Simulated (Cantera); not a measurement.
Charge: 1 mol C2H5OH, 0.026 mol H2O, 37 mol N2, held at 927 °C and 7.50 Torr.

Method: chemical equilibrium by Gibbs-energy minimisation in Cantera with the NASA 1993 tables (ideal gas, pure condensed phases). Candidate condensed phases: C, C6H6, C7H8, C8H18, H2O; 136 gas species. Kinetics and transport are ignored.

Base state: N2 0.901, H2 0.0737, CO 0.0250, HCN 1.92e-5 (mole fractions); condensed: C(graphite).

Task: What changes in the equilibrium state with this change: C2H5OH replaced by CH4?

Result: 
```csv
species,before,after
N2,0.901,0.947
H2,0.0737,0.0519
CO,0.0250,0.000666
HCN,1.92e-5,1.65e-5
"C(graphite), mol",0.973,0.973
```
